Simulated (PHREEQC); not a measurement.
Part of a PHREEQC output (ion-association model, wateq4f.dat) (species under 1e-09 mol/kgw left out):

```
Initial solution 1.

-----------------------------Solution composition------------------------------

	Elements           Molality       Moles

	K                 4.420e-02   4.420e-02
	P                 4.310e-02   4.310e-02

----------------------------Description of solution----------------------------

                                       pH  =   5.259      Charge balance
                                       pe  =   4.000
                        Activity of water  =   0.999
                 Ionic strength (mol/kgw)  =   4.528e-02
                       Mass of water (kg)  =   1.000e+00
                 Total alkalinity (eq/kg)  =   1.100e-03
                       Temperature (°C)  =  75.00
                  Electrical balance (eq)  =   1.649e-15
 Percent error, 100*(Cat-|An|)/(Cat+|An|)  =   0.00
                               Iterations  =   9
                                  Total H  = 1.110975e+02
                                  Total O  = 5.567862e+01

----------------------------Distribution of species----------------------------

                                               Log       Log       Log    mole V
   Species          Molality    Activity  Molality  Activity     Gamma  cm³/mol

   H+              6.514e-06   5.506e-06    -5.186    -5.259    -0.073      0.00
   OH-             4.414e-08   3.539e-08    -7.355    -7.451    -0.096     (0)
   H2O             5.551e+01   9.985e-01     1.744    -0.001     0.000     18.48
K             4.420e-02
   K+              4.416e-02   3.546e-02    -1.355    -1.450    -0.095     (0)
   KHPO4-          4.152e-05   3.402e-05    -4.382    -4.468    -0.087     (0)
P             4.310e-02
   H2PO4-          4.190e-02   3.433e-02    -1.378    -1.464    -0.087     (0)
   HPO4-2          1.111e-03   4.921e-04    -2.954    -3.308    -0.354     (0)
   H3PO4           4.588e-05   4.637e-05    -4.338    -4.334     0.005     (0)
   KHPO4-          4.152e-05   3.402e-05    -4.382    -4.468    -0.087     (0)

------------------------------Saturation indices-------------------------------

  Phase               SI** log IAP   log K(348 K,   1 atm)

  H2(g)           -18.52    -21.85   -3.34  H2
  H2O(g)           -0.40     -0.00    0.40  H2O
  O2(g)           -31.76    -34.86   -3.10  O2

**For a gas, SI = log10(fugacity). Fugacity = pressure * phi / 1 atm.
  For ideal gases, phi = 1.
```

Question: What share of the P does its main species hold, and what mean charge does dissolved P carry?

Answer: H2PO4- holds 97 % of the P; over all its species the charge per P is -1.02.

This is a speciation only: nothing precipitates in the calculation. Complexes and solids missing from the database can't appear. H3PO4, which wateq4f.dat lacks, is added to it with the constant of phreeqc.dat. Away from 25 °C the constants follow the database's enthalpies or fits; those with neither stay at their 25 °C values. Rows of some solids may be left out of the saturation table. The pe isn't typed and stays at its default of 4, so the indices of metals, sulfur and redox gases mean little. Solids whose constants lack an enthalpy keep their 25 °C log K in the table.
